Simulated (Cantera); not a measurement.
## Thermodynamics of thermal oxidation and active oxidation of silicon, feed Si + H2O + H2

Feed: 1 mol Si, 0.1 mol H2O, a varied amount of H2, held at 0.100 bar.

Method: chemical equilibrium by Gibbs-energy minimisation in Cantera with the NASA 1993 tables (ideal gas, pure condensed phases). Candidate condensed phases: H2O, Si, SiO2; 18 gas species. Mutual solubility and eutectic melting of coexisting phases are not modelled. The tables hold silica as quartz up to 1696 K and as liquid above; real silica turns to tridymite and cristobalite and melts near 1996 K. Kinetics and transport are ignored.

Stable condensed phases:

```
T in °C \ n(H2) in mol
          29  73 120 160 200 250 290 330 380 420 460 510
   2000    A   A   B   B   B   B   B   B   B   B   B   B
   1900    A   A   A   A   A   B   B   B   B   B   B   B
   1800    A   A   A   A   A   A   A   A   A   A   A   A
   1700    A   A   A   A   A   A   A   A   A   A   A   A
   1600    A   A   A   A   A   A   A   A   A   A   A   A
   1500    A   A   A   A   A   A   A   A   A   A   A   A
   1400    A   A   A   A   A   A   A   A   A   A   A   A
   1300    A   A   A   A   A   A   A   A   A   A   A   A
   1200    C   A   A   A   A   A   A   A   A   A   A   A
   1100    C   C   C   C   C   A   A   A   A   A   A   A
   1000    C   C   C   C   C   C   C   C   C   C   C   C
    900    C   C   C   C   C   C   C   C   C   C   C   C
    800    C   C   C   C   C   C   C   C   C   C   C   C
    700    C   C   C   C   C   C   C   C   C   C   C   C
```

A: Si; B: gas only; C: Si + SiO2.
